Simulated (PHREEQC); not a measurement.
Predominance of Cd at 25 °C: total Cd 0.001 mol/kgw, Cl 0.00032, in an inert sodium salt; pH is set by adding NaOH or an inert acid, and the ionic strength runs from 0.11 to 0.54 mol/kgw over the map. No CO2 enters from the air. The second axis is log10 of total C(4) in mol/kgw; Cd is present as Cd, under 0.21 atm of O2. The run lets Cd(OH)2, Otavite, CdOHCl precipitate or redissolve, and no other solid.  Each point names the form that holds most of the Cd.

The numbers come from PHREEQC with the ion-association model, wateq4f.dat.

Question: At log total C(4) = -4.67, how does the predominant form change with pH (grid from 1 to 9, step 0.5)?

Answer: Cd+2 at pH 1 to 8.5; Cd(OH)2 (solid) at pH 9.

Question: At log total C(4) = -3, how does the predominant form change with pH (grid from 1 to 9, step 0.5)?

Answer: Cd+2 at pH 1 to 5.5; Otavite (solid) at pH 6 to 9.

Phases and species missing from the database can't appear, and slow reactions may keep a real system off this map.
